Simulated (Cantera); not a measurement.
Cantera with NASA thermochemical tables; ideal gases at 1 bar, condensed phases pure. Values are per mole of reaction as written; species without (g) are pure solids or liquids, kept so even where they would boil at 1 bar.

### Question
Between 1350 and 1850 K, where is each reaction favourable under standard conditions?
- F₂(g) + MgCl₂ → Cl₂(g) + MgF₂

### Answer
- F₂(g) + MgCl₂ → Cl₂(g) + MgF₂: ΔG° is -446 kJ at 1350 K and -425 kJ at 1850 K; it stays negative (K > 1). ΔH° is -475 kJ and ΔS° -27 J/K at 1850 K.
